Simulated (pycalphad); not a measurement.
All values are pycalphad results on the COST 507 light-alloy database (1999) (1 atm), not direct measurements. The database dates from 1999; later assessments differ in places, in temperatures and in the compounds included. Not assessed as a whole: an extrapolation from subsystems, which can miss ternary compounds. Kinetics are ignored, which matters at the lower temperatures.

**Ti-9.63Fe-14.1Si (at.%): equilibrium cooling sequence**

```csv
T (°C),phases above,phases below
1505.1,LIQUID,LIQUID + SI3TI5
1202.3,LIQUID + SI3TI5,BCC_A2 + LIQUID + SI3TI5
1109.0,BCC_A2 + LIQUID + SI3TI5,BCC_A2 + SI3TI5
834.9,BCC_A2 + SI3TI5,BCC_A2 + SI3TI5 + SITI3
791.3,BCC_A2 + SI3TI5 + SITI3,BCC_A2 + FETI + SITI3
574.5,BCC_A2 + FETI + SITI3,FETI + HCP_A3 + SITI3
```

Changes were sought between steps of 40 K, so a narrower field can be missed.

Database names, with the compositions (at.%) that they take in these runs: SI3TI5: Ti 63 Si 36; SITI3: Ti 75 Si 25; FETI: Ti 50 Fe 50. BCC_A2 is bcc; HCP_A3 is hcp.
